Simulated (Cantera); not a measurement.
What does this Cantera script print?

```python
import numpy as np
import cantera as ct

gas_names = """
    F FO FO2 F2 F2O FS2F,fluorodisu H HF HOF HO2 HSO3F H2 H2F2 H2O H2O2 H2S H2SO4 H3F3 H4F4 H5F5 H6F6
    H7F7 O OH O2 O3 S SF SF2 SF3 SF4 SF5 SF6 SH SO SOF2 SO2 SO2F2 SO3 S2 S2F2,thiothiony S2O S8
""".split()
cond_names = """
    H2O(s) H2O(L) H2SO4(L) S(cr1) S(cr2) S(L)
""".split()


# ... load() reads the species with a 1 bar reference pressure and builds the phases ...
atoms = {
    'HF': {'H': 1, 'F': 1},
    'SO2': {'S': 1, 'O': 2},
    'O2': {'O': 2},
}
top_T = {}  # K; cautious upper limits of use, not melting points


# ... equilibrate(T, P, feed) seeds the gas with the atoms and calls Mixture.equilibrate('TP', solver="vcs", rtol=1e-11, max_steps=5000) ...
results = []
feed = {'HF': 1, 'SO2': 0.057, 'O2': 0.072}  # mol
T = 2298.15  # K
P = 15000000  # Pa
mix = equilibrate(T, P, feed)
results.append((T, P, feed, dict(zip(mix.species_names, mix.species_moles))))
print(gas.report(threshold=1e-06))
for i in range(1, mix.n_phases):
    print(f"{mix.phase(i).name:16s} {mix.phase_moles(i):12.5e} mol")
```

It prints:

```
       temperature   2298.2 K
          pressure   1.5e+07 Pa
           density   18.069 kg/m^3
  mean mol. weight   23.017 kg/kmol
   phase of matter   gas

                          1 kg             1 kmol
                     ---------------   ---------------
          enthalpy       -8.2743e+06       -1.9045e+08  J
   internal energy       -9.1045e+06       -2.0956e+08  J
           entropy            8985.3        2.0682e+05  J/K
    Gibbs function       -2.8924e+07       -6.6576e+08  J
 heat capacity c_p            1577.1             36301  J/K
 heat capacity c_v            1215.9             27986  J/K

                      mass frac. Y      mole frac. X     chem. pot. / RT
                     ---------------   ---------------   ---------------
                 F        0.00093521         0.0011331           -19.789
                FO        3.1787e-06        2.0906e-06           -33.298
                HF            0.7678           0.88336           -34.486
               HO2        1.4585e-06        1.0171e-06           -41.716
             HSO3F        4.8023e-06        1.1047e-06           -98.299
              H2F2          0.001336        0.00076855           -68.971
               H2O        0.00060839        0.00077733           -42.904
                 O         7.009e-05        0.00010084           -13.509
                OH        0.00010037        0.00013585           -28.207
                O2          0.087826          0.063177           -27.019
                SO         5.267e-05        2.5226e-05           -36.795
              SOF2        0.00035757        9.5641e-05           -76.372
               SO2           0.13863          0.049814           -50.304
             SO2F2        0.00080544        0.00018166           -89.882
               SO3         0.0014522        0.00041751           -63.814
     [  +28 minor]         8.534e-06        4.5639e-06

S(L)              0.00000e+00 mol
```

Equilibrium computed with Cantera from the NASA thermochemical tables; the gas is ideal and each condensed phase is pure. The ideal-gas law is rough above about 30 bar. The tables' values for SOF2 are old estimates; treat these amounts as uncertain.
